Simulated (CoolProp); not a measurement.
CF3OCH3 (HFE-143m) along the isobar 1.62 MPa: Z from the reference equation and from simpler models built on Tc = 377.9 K, pc = 3.645 MPa, ω = 0.289; each cubic takes its own stable root.

Computed with CoolProp (reference Helmholtz-energy equation of state, Akasaka 2012).

```json
[
 {"T (K)": "257.1", "phase": "liquid", "reference": "0.06212", "van der Waals": "0.1114", "Redlich-Kwong": "0.07675", "Peng-Robinson": "0.06514"},
 {"T (K)": "263", "phase": "liquid", "reference": "0.06155", "van der Waals": "0.1103", "Redlich-Kwong": "0.07620", "Peng-Robinson": "0.06454"},
 {"T (K)": "268.9", "phase": "liquid", "reference": "0.06105", "van der Waals": "(withheld)", "Redlich-Kwong": "(withheld)", "Peng-Robinson": "0.06403"},
 {"T (K)": "274.8", "phase": "liquid", "reference": "(withheld)", "van der Waals": "(withheld)", "Redlich-Kwong": "0.07542", "Peng-Robinson": "0.06362"},
 {"T (K)": "280.7", "phase": "liquid", "reference": "(withheld)", "van der Waals": "0.1079", "Redlich-Kwong": "0.07519", "Peng-Robinson": "0.06330"},
 {"T (K)": "286.6", "phase": "liquid", "reference": "0.05992", "van der Waals": "0.1075", "Redlich-Kwong": "0.07508", "Peng-Robinson": "(withheld)"},
 {"T (K)": "292.5", "phase": "liquid", "reference": "0.05969", "van der Waals": "0.1072", "Redlich-Kwong": "0.07510", "Peng-Robinson": "(withheld)"},
 {"T (K)": "298.3", "phase": "liquid", "reference": "0.05954", "van der Waals": "0.1071", "Redlich-Kwong": "0.07527", "Peng-Robinson": "(withheld)"},
 {"T (K)": "304.2", "phase": "liquid", "reference": "0.05947", "van der Waals": "0.1072", "Redlich-Kwong": "0.07560", "Peng-Robinson": "0.06315"},
 {"T (K)": "310.1", "phase": "liquid", "reference": "0.05950", "van der Waals": "0.1077", "Redlich-Kwong": "0.07612", "Peng-Robinson": "0.06346"},
 {"T (K)": "316", "phase": "liquid", "reference": "0.05964", "van der Waals": "0.7342", "Redlich-Kwong": "0.07687", "Peng-Robinson": "0.06395"},
 {"T (K)": "321.9", "phase": "liquid", "reference": "0.05991", "van der Waals": "0.7510", "Redlich-Kwong": "0.07790", "Peng-Robinson": "0.06466"},
 {"T (K)": "327.8", "phase": "liquid", "reference": "0.06035", "van der Waals": "0.7658", "Redlich-Kwong": "0.07932", "Peng-Robinson": "0.06566"}
]
```

Question: What belongs in the gaps?

Answer: 
- 268.9, van der Waals: 0.1094
- 268.9, Redlich-Kwong: 0.07575
- 274.8, reference: 0.06060
- 274.8, van der Waals: 0.1086
- 280.7, reference: 0.06023
- 286.6, Peng-Robinson: 0.06309
- 292.5, Peng-Robinson: 0.06299
- 298.3, Peng-Robinson: 0.06300

At some of these states van der Waals gives the other phase, because its saturation line lies elsewhere.
